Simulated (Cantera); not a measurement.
Predominance diagram of Mg at 900 K against the partial pressures of O₂ and Cl₂ (log10, bar). Source: NASA polynomial tables (part measured, part estimated), evaluated in Cantera. Candidates: Mg(s), MgCl₂(s), MgO(s). Only these pure phases compete in this equilibrium. Not in the tables: oxide halides.

### Question
Which phase is stable at these pairs, and which metal-bearing vapour leads over it? (-12.2, -7.1); (-21, -3.6); (-21, -17.8); (-18.8, -32); (0, -7.1); (-9.9, -10.7); (-21, -32)

### Answer
```json
[
 {"log p(O₂)": "-12.2", "log p(Cl₂)": "-7.1", "phase": "MgO(s)", "chief vapour": "MgCl₂", "log p (bar)": "-6.4"},
 {"log p(O₂)": "-21", "log p(Cl₂)": "-3.6", "phase": "MgCl₂(s)", "chief vapour": "MgCl₂", "log p (bar)": "-5.1"},
 {"log p(O₂)": "-21", "log p(Cl₂)": "-17.8", "phase": "MgO(s)", "chief vapour": "MgCl₂", "log p (bar)": "-12.7"},
 {"log p(O₂)": "-18.8", "log p(Cl₂)": "-32", "phase": "MgO(s)", "chief vapour": "Mg", "log p (bar)": "-22.5"},
 {"log p(O₂)": "0", "log p(Cl₂)": "-7.1", "phase": "MgO(s)", "chief vapour": "MgCl₂", "log p (bar)": "-12.5"},
 {"log p(O₂)": "-9.9", "log p(Cl₂)": "-10.7", "phase": "MgO(s)", "chief vapour": "MgCl₂", "log p (bar)": "-11.2"},
 {"log p(O₂)": "-21", "log p(Cl₂)": "-32", "phase": "MgO(s)", "chief vapour": "Mg", "log p (bar)": "-21.4"}
]
```
